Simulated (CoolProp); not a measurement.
A simple Rankine cycle with 1-butene: condensing at 316.15 K, boiler at 1.59 MPa, turbine inlet 517.2 K, turbine efficiency 0.75, pump efficiency 0.7, no recuperator. Each further row changes one setting.

Computed with CoolProp (reference Helmholtz-energy equation of state, Lemmon 2005). It is a short technical equation, of lower accuracy than the large ones.

```csv
case,thermal efficiency (%),net work (kJ/kg),heat in (kJ/kg),turbine exit temperature (K),volume ratio over the turbine
as stated,7.9,58.5,736,485.2,3.15
condensing temperature 308.15 K,9.2,69.5,755,479.7,3.89
boiler pressure 1.11 MPa,5.6,41.8,743,495.6,2.20
turbine efficiency 0.65,6.8,50.3,736,488.8,3.17
```
